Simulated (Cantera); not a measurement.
A counterflow diffusion flame at 345 Torr, nozzles 20 mm apart: fuel side 100 % C₂H₆ at 425 K, oxidiser side 19.0 % O₂, 81.0 % N₂ at 350 K, fuel mass flux 1.1 times the oxidiser's; mixture-averaged transport, no radiation.

Detailed kinetics in Cantera: GRI-Mech 3.0 (53 species, 325 reactions). GRI-Mech 3.0 has no aromatics or soot, which form on the fuel side of real flames. The maximum strain rate includes the flame's own expansion and is several times the mean. A flux with no burning solution from the previous one only brackets extinction.

x: mole fraction; the columns are a selection and need not sum to one.

```json
[
 {"oxidiser flux (kg/m²/s)": "0.12", "max strain (1/s)": "193", "mean strain (1/s)": "30.1", "T max (K)": "1851", "peak x OH": "0.00557", "peak x H": "0.00579", "peak x NO": "0.000129", "peak x CO": "0.0530", "peak x C₂H₂": "0.0293"},
 {"oxidiser flux (kg/m²/s)": "0.16", "max strain (1/s)": "245", "mean strain (1/s)": "40.1", "T max (K)": "1833", "peak x OH": "0.00537", "peak x H": "0.00593", "peak x NO": "0.000115", "peak x CO": "0.0533", "peak x C₂H₂": "0.0275"},
 {"oxidiser flux (kg/m²/s)": "0.22", "max strain (1/s)": "…", "mean strain (1/s)": "55.1", "T max (K)": "1815", "peak x OH": "0.00516", "peak x H": "0.00605", "peak x NO": "…", "peak x CO": "0.0539", "peak x C₂H₂": "0.0254"},
 {"oxidiser flux (kg/m²/s)": "0.3", "max strain (1/s)": "421", "mean strain (1/s)": "75.1", "T max (K)": "1792", "peak x OH": "0.00485", "peak x H": "0.00606", "peak x NO": "7.96e-5", "peak x CO": "0.0548", "peak x C₂H₂": "0.0230"},
 {"oxidiser flux (kg/m²/s)": "0.41", "max strain (1/s)": "…", "mean strain (1/s)": "103", "T max (K)": "1766", "peak x OH": "0.00447", "peak x H": "0.00594", "peak x NO": "…", "peak x CO": "0.0563", "peak x C₂H₂": "…"},
 {"oxidiser flux (kg/m²/s)": "0.57", "max strain (1/s)": "735", "mean strain (1/s)": "143", "T max (K)": "1731", "peak x OH": "0.00394", "peak x H": "0.00559", "peak x NO": "3.92e-5", "peak x CO": "0.0589", "peak x C₂H₂": "0.0163"},
 {"oxidiser flux (kg/m²/s)": "0.78", "max strain (1/s)": "957", "mean strain (1/s)": "195", "T max (K)": "1674", "peak x OH": "0.00309", "peak x H": "0.00467", "peak x NO": "1.77e-5", "peak x CO": "0.0623", "peak x C₂H₂": "0.0111"}
]
```

Task: Fill in the missing entries.

Result: 
- 0.22, max strain (1/s): 322
- 0.22, peak x NO: 9.81e-5
- 0.41, max strain (1/s): 552
- 0.41, peak x NO: 6.01e-5
- 0.41, peak x C₂H₂: 0.0200
